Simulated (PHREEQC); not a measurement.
Synthetic water in mg/L, 35 °C, pH 6.26, pe 8.7:

| constituent | mg/L |
|---|---|
| Na | 328 |
| K | 67.8 |
| Ca | 446 |
| Mg | 43.1 |
| Cl | 451 |
| S(6) as SO4 | 1520 |
| Alkalinity as HCO3 | 780 |
| Ba | 1.7 |
| O(0) (dissolved oxygen) | 0.955 |
| Cd | 54.2 |

Valence states are taken as typed.

Computed with PHREEQC (ion-association model, phreeqc.dat).

Precipitation was switched off in this run.

Problem. Predict the ionic strength.

Solution. ionic strength 0.0613 mol/kgw.

Problem. In which forms is Ba present?

Solution. BaSO4 49 %, Ba+2 48 %, BaHCO3+ 3.2 % of the Ba.

Examples of supersaturated solids here: Otavite, Barite. Others may be too.
